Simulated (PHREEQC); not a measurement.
Predominance of Ca at 25 °C: total Ca 0.0001 mol/kgw, S(6) 0.0019, in an inert sodium salt; pH is set by adding NaOH or an inert acid, and the ionic strength runs from 0.018 to 0.63 mol/kgw over the map. No CO2 enters from the air. The second axis is log10 of total P in mol/kgw; Ca is present as Ca, under 0.21 atm of O2. Only these solids could form: Gypsum, Portlandite, Hydroxyapatite.  Each point names the form that holds most of the Ca.

All values are PHREEQC results (ion-association model, wateq4f.dat), not measurements.

```
log total P | pH from 1 to 13 in steps of 0.75
  -1.2 | a  a  a  a  a  a  a  a  c  b  b  b  b  b  b  b  b
 -1.53 | a  a  a  a  a  a  a  a  c  b  b  b  b  b  b  b  b
 -1.87 | a  a  a  a  a  a  a  a  a  b  b  b  b  b  b  b  b
  -2.2 | a  a  a  a  a  a  a  a  a  b  b  b  b  b  b  b  b
 -2.53 | a  a  a  a  a  a  a  a  a  b  b  b  b  b  b  b  b
 -2.87 | a  a  a  a  a  a  a  a  a  b  b  b  b  b  b  b  b
  -3.2 | a  a  a  a  a  a  a  a  a  b  b  b  b  b  b  b  b
 -3.53 | a  a  a  a  a  a  a  a  a  a  b  b  b  b  b  b  b
 -3.87 | a  a  a  a  a  a  a  a  a  a  b  b  b  b  b  b  b
  -4.2 | a  a  a  a  a  a  a  a  a  a  b  b  b  b  b  b  b
 -4.53 | a  a  a  a  a  a  a  a  a  a  a  a  b  b  b  b  b
 -4.87 | a  a  a  a  a  a  a  a  a  a  a  a  a  a  a  a  a
  -5.2 | a  a  a  a  a  a  a  a  a  a  a  a  a  a  a  a  a
```

Key: a = Ca+2, b = Hydroxyapatite (solid), c = CaHPO4 (aq).

Phases and species missing from the database can't appear, and slow reactions may keep a real system off this map. H3PO4, which wateq4f.dat lacks, is added to it with the constant of phreeqc.dat.
